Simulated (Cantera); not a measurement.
Input (Python, Cantera):

```python
import numpy as np
import cantera as ct

gas = ct.Solution("gri30.yaml")
gas.TPX = 573, 230000, {'C2H6': 1, 'O2': 2.92, 'N2': 11}
flame = ct.FreeFlame(gas, width=0.022)
flame.set_refine_criteria(ratio=3, slope=0.08, curve=0.16)
flame.transport_model = "unity-Lewis-number"
flame.solve(loglevel=0, auto=True)
z, T = flame.grid, flame.T
thick = (T[-1] - T[0]) / np.gradient(T, z).max()
show = ['C2H6', 'O2', 'HCN', 'N2O', 'HCO', 'C2H2']
print(f"laminar burning velocity  {flame.velocity[0] * 100:.3f} cm/s")
print(f"burnt temperature         {T[-1]:.1f} K")
print(f"thermal thickness         {thick * 1e3:.4f} mm")
print(f"grid points               {len(z)}")
z0 = z[flame.heat_release_rate.argmax()]
print(f"{'z/mm':>9s}{'T/K':>9s}{'u/(m/s)':>9s}" + "".join(f"{s:>11s}" for s in show))
rows = []
for k in (-3, -2, -1.5, -1, -0.5, -0.25, 0, 0.25, 0.5, 1, 2, 4, 8):
    zz = z0 + k * thick
    rows.append([k * thick, np.interp(zz, z, T), np.interp(zz, z, flame.velocity),
                 *(np.interp(zz, z, flame.X[gas.species_index(s)]) for s in show)])
    print(f"{rows[-1][0] * 1e3:9.3f}{rows[-1][1]:9.1f}{rows[-1][2]:9.3f}" + "".join(f"{x:11.3e}" for x in rows[-1][3:]))
```

It prints:

```
laminar burning velocity  73.548 cm/s
burnt temperature         2372.0 K
thermal thickness         0.1794 mm
grid points               146
     z/mm      T/K  u/(m/s)       C2H6         O2        HCN        N2O        HCO       C2H2
   -0.538    573.9    0.737  6.697e-02  1.956e-01  1.011e-08  5.510e-11  4.552e-17  1.248e-06
   -0.359    579.5    0.744  6.666e-02  1.950e-01  7.207e-08  3.925e-10  4.289e-15  8.893e-06
   -0.269    594.3    0.764  6.582e-02  1.933e-01  2.369e-07  1.289e-09  7.593e-14  2.924e-05
   -0.179    686.6    0.888  6.055e-02  1.825e-01  1.279e-06  6.922e-09  6.655e-11  1.578e-04
   -0.090   1123.3    1.497  3.467e-02  1.297e-01  6.442e-06  3.428e-08  3.801e-07  7.954e-04
   -0.045   1536.7    2.110  1.190e-02  7.966e-02  1.169e-05  6.014e-08  1.323e-05  1.452e-03
    0.000   1933.3    2.718  3.773e-04  3.226e-02  1.719e-05  8.409e-08  5.420e-05  1.463e-03
    0.045   2085.0    2.938  3.218e-07  1.267e-02  1.153e-05  1.018e-07  8.841e-06  1.711e-04
    0.090   2133.6    2.998  1.245e-10  8.052e-03  4.559e-06  1.058e-07  6.628e-07  6.876e-06
    0.179   2190.6    3.065  9.790e-16  5.530e-03  7.256e-07  9.754e-08  2.278e-07  1.983e-08
    0.359   2253.0    3.137  3.306e-21  3.566e-03  3.899e-08  8.700e-08  1.486e-07  3.212e-12
    0.718   2308.1    3.200  2.407e-26  1.924e-03  8.926e-10  7.402e-08  8.920e-08  5.908e-17
    1.436   2345.1    3.242  5.613e-27  9.006e-04  4.123e-10  5.966e-08  5.376e-08  1.391e-17
```

Cantera simulation using GRI-Mech 3.0 (53 species, 325 reactions); the numbers are that mechanism's predictions, not measurements. Unity Lewis numbers drop preferential diffusion, which matters most where H2 and H carry the flame. Burning velocities carry a grid error of a few per cent, more on coarse grids.
